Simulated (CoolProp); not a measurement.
A single-stage vapour-compression cycle with R1234yf: evaporating at 266.15 K (dew point), condensing at 317.15 K (bubble point), superheat 8 K, subcooling 0 K, compressor efficiency 0.75, no pressure losses. Each further row changes one setting.

The numbers come from the reference Helmholtz-energy equation of state, Lemmon 2022 in CoolProp.

| case | cooling COP | pressure ratio | discharge temperature (K) | refrigerating effect (kJ/kg) | volumetric capacity (kJ/m³) |
|---|---|---|---|---|---|
| as stated | 2.80 | 4.55 | 329.3 | 105 | 1410 |
| evaporating temperature 271.15 K | 3.27 | 3.82 | 328.6 | 109 | 1720 |
| condensing temperature 312.15 K | 3.26 | 4.01 | 324.3 | 112 | 1510 |
| subcooling 5 K | 3.00 | 4.55 | 329.3 | 113 | 1510 |
| superheat 18 K | 2.88 | 4.55 | 339.1 | 114 | 1460 |
| compressor efficiency 0.65 | 2.43 | 4.55 | 334.4 | 105 | 1410 |
